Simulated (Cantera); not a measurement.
Input (Python, Cantera) and output of one run.

```python
import numpy as np
import cantera as ct

gas_names = """
    SO2
""".split()
cond_names = """
    Fe2O3(s) Fe2S3O12(s) S(cr1) S(cr2) S(L)
""".split()


# ... load() reads the species with a 1 bar reference pressure and builds the phases ...
species = {s.name: s for s in load("nasa_gas.yaml", gas_names) + load("nasa_condensed.yaml", cond_names)}
# Each term lists the table entries of one substance; the one whose range holds T is used.
reactions = {
    '2 Fe2O3 + 9 SO2(g) = 2 Fe2(SO4)3 + 3 S':
        [(-2, ['Fe2O3(s)']), (-9, ['SO2']), (2, ['Fe2S3O12(s)']), (3, ['S(cr1)', 'S(cr2)', 'S(L)'])],
}


def pick(names, T):
    return next(species[n] for n in names if species[n].thermo.min_temp <= T <= species[n].thermo.max_temp)


results = []
for label, terms in reactions.items():
    print(label)
    print("     T/K   dH/kJ  dS/(J/K)   dG/kJ   log10 K")
    for T in [475, 575, 675, 775, 875, 975, 1075]:
        used = [(nu, pick(names, T)) for nu, names in terms]
        dH = sum(nu * s.thermo.h(T) for nu, s in used) / 1e6
        dS = sum(nu * s.thermo.s(T) for nu, s in used) / 1e3
        dG = dH - T * dS / 1e3
        logK = -dG * 1e6 / (ct.gas_constant * T * np.log(10))
        results.append((label, T, dH, dS, dG, logK, [s.name for _, s in used]))
        print(f"{T:8g} {dH:8.1f} {dS:8.1f} {dG:8.1f} {logK:8.2f}")
```

It prints:

```
2 Fe2O3 + 9 SO2(g) = 2 Fe2(SO4)3 + 3 S
     T/K   dH/kJ  dS/(J/K)   dG/kJ   log10 K
     475   -825.1  -1649.8    -41.5     4.56
     575   -813.3  -1627.2    122.3   -11.11
     675   -802.8  -1610.3    284.2   -21.99
     775   -793.9  -1598.0    444.5   -29.96
     875   -785.2  -1587.5    603.8   -36.05
     975   -775.0  -1576.4    762.0   -40.82
    1075   -762.6  -1564.3    919.1   -44.66
```

Standard-state values (1 bar) from the NASA 1993 polynomials, evaluated with Cantera. Condensed species are held in their standard states even where they would react or evaporate.
